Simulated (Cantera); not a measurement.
A closed system holds: 1 mol SiH₂Cl₂, 0.35 mol H₂O.

Method: chemical equilibrium by Gibbs-energy minimisation in Cantera with the NASA 1993 tables (ideal gas, pure condensed phases). Candidate condensed phases: H₂O, Si, SiO₂; 30 gas species. Mutual solubility and eutectic melting of coexisting phases are not modelled. The tables' values for SiCl₃ are old estimates. The tables hold silica as quartz up to 1696 K and as liquid above; real silica turns to tridymite and cristobalite and melts near 1996 K. Gases not in the tables: Si(OH)₄. Equilibrium is a limit: real reactors are often held back by kinetics, nucleation or transport.

Stable condensed phases, one row left out:

```
T in K \ P in Pa
              5     17     59    210    710   2400   8400  29000 100000
   1398       A      A      B      C      C      C      C      C      C
   1348       A      B      C      C      C      C      C      C      C
   1298       B      C      C      C      C      C      C      C      C
   1198       C      C      C      C      C      C      C      C      C
   1148       C      C      C      C      C      C      C      C      C
   1098       C      C      C      C      C      C      C      C      C
   1048       C      C      C      C      C      C      C      C      C
    998       C      C      C      C      C      C      C      C      C
    948       C      C      C      C      C      C      C      C      C
    898       C      C      C      C      C      C      C      C      C
```

A: gas only; B: SiO₂; C: Si + SiO₂.

Give the row for 1248 K.

5: Si + SiO₂; 17: Si + SiO₂; 59: Si + SiO₂; 210: Si + SiO₂; 710: Si + SiO₂; 2400: Si + SiO₂; 8400: Si + SiO₂; 29000: Si + SiO₂; 100000: Si + SiO₂.
